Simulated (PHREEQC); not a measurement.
A made-up water analysis in mg/L, 25 °C, pH 2.72, pe 8.6:

| constituent | mg/L |
|---|---|
| Na | 153 |
| K | 46 |
| Ca | 207 |
| Mg | 5.33 |
| Cl | 34.7 |
| S(6) as SO4 | 1080 |
| Ba | 2.75 |
| Fe(3) | 47.4 |

Valence states are taken as typed.

Computed with PHREEQC (ion-association model, phreeqc.dat).

Each row changes one thing in this solution. Precipitation was switched off in this run.

```tsv
case	ionic strength (mol/kgw)	SO4-2 (mol/kgw)	Ca+2 (mol/kgw)	CaSO4 (mol/kgw)	HSO4- (mol/kgw)	FeSO4+ (mol/kgw)	SI of Gypsum (CaSO4:2H2O)
as made	0.0301	0.00785	0.00370	0.00145	0.000905	0.000655	-0.50
temperature from 25 to 5 °C at the same typed pH	0.0309	…	0.00380	…	…	0.000682	-0.44
Na from 153 to 76.5 mg/L	0.0284	0.00786	0.00366	…	0.000916	0.000657	-0.49
all concentrations times 2 at the same typed pH	0.0558	0.0149	0.00670	0.00361	0.00152	0.00131	-0.11
```

Q: Complete the blanks.

A: 
- temperature from 25 to 5 °C at the same typed pH, SO4-2 (mol/kgw): 0.00822
- temperature from 25 to 5 °C at the same typed pH, CaSO4 (mol/kgw): 0.00136
- temperature from 25 to 5 °C at the same typed pH, HSO4- (mol/kgw): 0.000642
- Na from 153 to 76.5 mg/L, CaSO4 (mol/kgw): 0.00149

Some of these states are supersaturated (in Barite, Jarosite-K, for instance). At this temperature some constants are extrapolated from 25 °C, and those without enthalpy data are left unchanged.
